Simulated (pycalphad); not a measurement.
All values are pycalphad results on the COST 507 light-alloy database (1999) (1 atm), not direct measurements. The data set is of 1999 and partly superseded. Diffusion is slow at the low end, where real alloys seldom reach equilibrium.

**Question.** How does the equilibrium phase assembly of Zr-75.3Si (at.%) change on cooling from 2800 K to 520 K?

**Answer.** 
```json
[
 {"T (K)": "2141.9", "phases above": "LIQUID", "phases below": "LIQUID + SIZR"},
 {"T (K)": "1900.3", "phases above": "LIQUID + SIZR", "phases below": "LIQUID + SI2ZR"},
 {"T (K)": "1634.6", "phases above": "LIQUID + SI2ZR", "phases below": "DIAMOND_A4 + SI2ZR"}
]
```
Changes were sought between steps of 40 K, so a narrower field can be missed.

Database names, with the compositions (at.%) that they take in these runs: SIZR: Zr 50 Si 50; SI2ZR: Si 67 Zr 33. DIAMOND_A4 is diamond (Si).
